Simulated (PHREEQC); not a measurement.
Part of a PHREEQC output (ion-association model, phreeqc.dat) (species under 1e-09 mol/kgw left out):

```
Initial solution 1.

-----------------------------Solution composition------------------------------

	Elements           Molality       Moles

	C(4)              1.200e-04   1.200e-04
	Cl                3.000e-03   3.000e-03
	K                 6.900e-02   6.900e-02
	Na                2.400e-04   2.400e-04
	P                 6.600e-02   6.600e-02

----------------------------Description of solution----------------------------

                                       pH  =   4.700      Charge balance
                                       pe  =   4.000
    Specific Conductance (µS/cm,  25°C)  = 6352
                        Density (g/cm³)  =   1.00333
                               Volume (L)  =   1.00586
                        Activity of water  =   0.998
                 Ionic strength (mol/kgw)  =   6.963e-02
                       Mass of water (kg)  =   1.000e+00
                 Total alkalinity (eq/kg)  =   2.400e-04
                       Total CO2 (mol/kg)  =   1.200e-04
                       Temperature (°C)  =  25.00
                  Electrical balance (eq)  =   1.642e-15
 Percent error, 100*(Cat-|An|)/(Cat+|An|)  =   0.00
                               Iterations  =  12
                                  Total H  = 1.111442e+02
                                  Total O  = 5.577046e+01

----------------------------Distribution of species----------------------------

                                               Log       Log       Log    mole V
   Species          Molality    Activity  Molality  Activity     Gamma  cm³/mol

   H+              2.373e-05   1.994e-05    -4.625    -4.700    -0.076      0.00
   H2O             5.551e+01   9.976e-01     1.744    -0.001     0.000     18.07
C(4)          1.200e-04
   CO2             1.167e-04   1.186e-04    -3.933    -3.926     0.007     34.43
   HCO3-           3.261e-06   2.640e-06    -5.487    -5.578    -0.092     25.06
Cl            3.000e-03
   Cl-             3.000e-03   2.376e-03    -2.523    -2.624    -0.101     18.29
K             6.900e-02
   K+              6.898e-02   5.451e-02    -1.161    -1.264    -0.102      9.20
   KHPO4-          2.166e-05   1.754e-05    -4.664    -4.756    -0.092     38.41
Na            2.400e-04
   Na+             2.399e-04   1.934e-04    -3.620    -3.714    -0.094     -1.16
   NaHPO4-         7.682e-08   6.221e-08    -7.114    -7.206    -0.092     38.52
P             6.600e-02
   H2PO4-          6.543e-02   5.298e-02    -1.184    -1.276    -0.092     33.50
   HPO4-2          3.918e-04   1.650e-04    -3.407    -3.783    -0.376      7.59
   H3PO4           1.530e-04   1.555e-04    -3.815    -3.808     0.007     47.41
   KHPO4-          2.166e-05   1.754e-05    -4.664    -4.756    -0.092     38.41
   NaHPO4-         7.682e-08   6.221e-08    -7.114    -7.206    -0.092     38.52

------------------------------Saturation indices-------------------------------

  Phase               SI** log IAP   log K(298 K,   1 atm)

  CO2(g)           -2.46     -3.93   -1.47  CO2
  H2(g)           -17.45    -20.55   -3.10  H2
  H2O(g)           -1.50     -0.00    1.50  H2O
  Halite           -7.91     -6.34    1.57  NaCl
  O2(g)           -48.39    -51.28   -2.89  O2
  Sylvite          -4.79     -3.89    0.90  KCl

**For a gas, SI = log10(fugacity). Fugacity = pressure * phi / 1 atm.
  For ideal gases, phi = 1.
```

Question: What share of the C does its main species hold, and what mean charge does dissolved C carry?

Answer: CO2 holds 97 % of the C; over all its species the charge per C is -0.03.

This is a speciation only: nothing precipitates in the calculation. Rows of some solids may be left out of the saturation table. The pe isn't typed and stays at its default of 4, so the indices of metals, sulfur and redox gases mean little.
